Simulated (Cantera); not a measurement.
An isothermal, constant-pressure homogeneous reactor starts with 0.247 % CH₂O, 4.84 % O₂, 94.9 % N₂, at 1273 K and 7500 Torr.

Model: GRI-Mech 3.0 (53 species, 325 reactions), integrated in Cantera.

x: mole fraction; the columns are a selection and need not sum to one.

```
t (s)       x CH₂O    x O₂     x NO₂   x C₂H    x H₂O₂     x CO₂
--------  --------  ------  --------  ------  --------  --------
4.00e-6    0.00247  0.0484    <1e-12  <1e-12   4.22e-8  2.31e-12
1.05e-5    0.00246  0.0484    <1e-12  <1e-12   2.68e-7  4.69e-11
2.76e-5    0.00245  0.0484    <1e-12  <1e-12   1.65e-6   1.53e-9
7.26e-5    0.00234  0.0483    <1e-12  <1e-12   1.49e-5   1.40e-7
0.000191  0.000909  0.0476  2.10e-12  <1e-12   5.49e-5   2.29e-5
0.000502   2.63e-5  0.0471  1.62e-11  <1e-12   1.32e-6  0.000153
0.00132    4.74e-9  0.0470  8.54e-11  <1e-12   1.78e-7  0.000358
0.00346     <1e-12  0.0468  6.10e-10  <1e-12   7.61e-8  0.000700
0.00910     <1e-12  0.0465         ?  <1e-12   4.29e-8   0.00125
0.0239      <1e-12  0.0462         ?  <1e-12   1.53e-8   0.00194
0.0629      <1e-12  0.0460         ?  <1e-12   1.74e-9   0.00237
0.165       <1e-12  0.0459         ?  <1e-12  2.84e-10   0.00246
0.434       <1e-12  0.0459         ?  <1e-12  9.73e-11   0.00247
1.14        <1e-12  0.0459   1.22e-9  <1e-12  7.45e-11   0.00247
3.00        <1e-12  0.0459   1.22e-9  <1e-12  7.43e-11   0.00247
```

Problem. Complete the blanks.

Solution. 
- 0.00910, x NO₂: 3.08e-9
- 0.0239, x NO₂: 1.12e-8
- 0.0629, x NO₂: 1.91e-8
- 0.165, x NO₂: 5.66e-9
- 0.434, x NO₂: 1.35e-9
